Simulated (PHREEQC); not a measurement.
Part of a PHREEQC output (ion-association model, wateq4f.dat) (species under 1e-09 mol/kgw left out):

```
Initial solution 1.

-----------------------------Solution composition------------------------------

	Elements           Molality       Moles

	C(4)              3.897e-02   3.897e-02  Equilibrium with CO2(g)
	F                 4.730e-02   4.730e-02
	N(-3)             3.500e-02   3.500e-02
	Si                1.300e-03   1.300e-03

----------------------------Description of solution----------------------------

                                       pH  =   3.773      Charge balance
                                       pe  =   4.000
                        Activity of water  =   0.998
                 Ionic strength (mol/kgw)  =   3.649e-02
                       Mass of water (kg)  =   1.000e+00
                 Total alkalinity (eq/kg)  =  -1.230e-02
                       Total CO2 (mol/kg)  =   3.897e-02
                       Temperature (°C)  =  20.00
                  Electrical balance (eq)  =  -1.977e-13
 Percent error, 100*(Cat-|An|)/(Cat+|An|)  =  -0.00
                               Iterations  =   8
                                  Total H  = 1.111598e+02
                                  Total O  = 5.558427e+01

----------------------------Distribution of species----------------------------

                                               Log       Log       Log    mole V
   Species          Molality    Activity  Molality  Activity     Gamma  cm³/mol

   H+              1.944e-04   1.686e-04    -3.711    -3.773    -0.062      0.00
   H2O             5.551e+01   9.981e-01     1.744    -0.001     0.000     18.05
C(4)          3.897e-02
   CO2             3.886e-02   3.919e-02    -1.411    -1.407     0.004     (0)
   HCO3-           1.137e-04   9.626e-05    -3.944    -4.017    -0.072     (0)
F             4.730e-02
   F-              3.177e-02   2.647e-02    -1.498    -1.577    -0.079     (0)
   HF              6.072e-03   6.123e-03    -2.217    -2.213     0.004     (0)
   SiF6-2          1.300e-03   6.601e-04    -2.886    -3.180    -0.294     (0)
   HF2-            7.157e-04   5.963e-04    -3.145    -3.225    -0.079     (0)
   H2F2            1.158e-04   1.168e-04    -3.936    -3.933     0.004     (0)
N(-3)         3.500e-02
   NH4+            3.500e-02   2.941e-02    -1.456    -1.532    -0.076     (0)
   NH3             6.938e-08   6.938e-08    -7.159    -7.159     0.000     (0)
Si            1.300e-03
   SiF6-2          1.300e-03   6.601e-04    -2.886    -3.180    -0.294     (0)

------------------------------Saturation indices-------------------------------

  Phase               SI** log IAP   log K(293 K,   1 atm)

  Chalcedony       -5.40     -9.01   -3.61  SiO2
  CO2(g)            0.00     -1.41   -1.41  CO2
  Cristobalite     -5.35     -9.01   -3.66  SiO2
  H2(g)           -15.55    -18.67   -3.13  H2
  H2O(g)           -1.64     -0.00    1.64  H2O
  NH3(g)           -9.03     -7.16    1.87  NH3
  O2(g)           -53.82    -56.67   -2.85  O2
  Quartz           -4.95     -9.01   -4.06  SiO2
  Silicagel        -5.94     -9.01   -3.07  SiO2
  SiO2(a)          -6.26     -9.01   -2.75  SiO2

**For a gas, SI = log10(fugacity). Fugacity = pressure * phi / 1 atm.
  For ideal gases, phi = 1.
```

### Question
What share of the F does its main species hold, and what mean charge does dissolved F carry?

### Answer
F- holds 67 % of the F; over all its species the charge per F is -0.74.

No solid was allowed to form. Species that the database lacks are ignored. Carbamate, which ammonia and carbonate form, is missing from the database. SiF6-2 is the database's only silicon fluoride. Rows of some solids may be left out of the saturation table. The pe isn't typed and stays at its default of 4, so the indices of metals, sulfur and redox gases mean little.
